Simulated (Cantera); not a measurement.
Input: 1 mol Ti, 27 mol NH₃, 1 mol H₂, 0.24 mol N₂, equilibrated at 1075 K and 3.00 Torr.

These are equilibrium values from Cantera (NASA tables, ideal gas, pure condensed phases), not measurements of a reactor. Candidate condensed phases: Ti, TiN; 10 gas species. TiN: taken at fixed stoichiometry. Equilibrium is a limit: real reactors are often held back by kinetics, nucleation or transport.

Base state: H₂ 0.758, N₂ 0.242 (mole fractions); condensed: TiN(s).

Task: What changes in the equilibrium state with this change: temperature from 1075 K to 2075 K?

Result: 
```csv
species,before,after
H₂,0.758,0.727
N₂,0.242,0.238
H,2.02e-7,0.0359
Ti,<1e-9,5.71e-5
"TiN(s), mol",1.00,0.997
```

Task: What changes in the equilibrium state with this change: Ti replaced by TiCl₄?

Result: 
```json
[
 {"species": "H₂", "before": "0.758", "after": "0.696"},
 {"species": "N₂", "before": "0.242", "after": "0.233"},
 {"species": "HCl", "before": "0", "after": "0.0705"},
 {"species": "TiN(s), mol", "before": "1.00", "after": "1.000"}
]
```
Further candidate phases: NH₄Cl, TiCl₂, TiCl₃, TiCl₄.
